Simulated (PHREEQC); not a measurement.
Na2SO4 is added in steps, without added water, to 1 kg of water holding 0.29 mol/kgw CsOH, 0.00022 mol/kgw H4SiO4 and 0.17 mol/kgw (CH3)4NCl, at 25 °C. Oxygen is held at 0.21 atm. CO2 from the air is kept out. Solids allowed: SiO2(a), Halite, Mirabilite. Others were left out.

Base run: PHREEQC, ion-association model, wateq4f.dat. Each further column changes one thing. The table gives pH.

```
Na2SO4 added (mol)   base  (CH3)4NCl from 0.17 to 0.034 mol/kgw  CsOH from 0.29 to 0.058 mol/kgw  CsOH replaced by CsBr at the same molality  no solid may form
------------------  -----  ------------------------------------  -------------------------------  ------------------------------------------  -----------------
0                   13.27                                 13.29                            12.61                                        6.63              13.27
0.01312             13.27                                 13.28                            12.60                                        6.69              13.27
0.02625             13.27                                 13.28                            12.59                                        6.73              13.27
0.03938             13.26                                 13.28                            12.59                                        6.75              13.26
0.0525              13.26                                 13.27                            12.58                                        6.78              13.26
0.06563             13.26                                 13.27                            12.58                                        6.80              13.26
0.07437             13.26                                 13.27                            12.57                                        6.81              13.26
0.0875              13.25                                 13.26                            12.57                                        6.82              13.25
0.1006              13.25                                 13.26                            12.57                                        6.83              13.25
0.1138              13.25                                 13.26                            12.56                                        6.84              13.25
0.1269              13.25                                 13.25                            12.56                                        6.85              13.25
0.14                13.24                                 13.25                            12.56                                        6.86              13.24
```

The ionic strength passes 0.7 mol/kgw, the rough limit of the ion-association models, in part of: base; CsOH replaced by CsBr at the same molality; no solid may form. (CH3)4N+ isn't in the database: it is added as a free cation with an ion size of 4 Å.
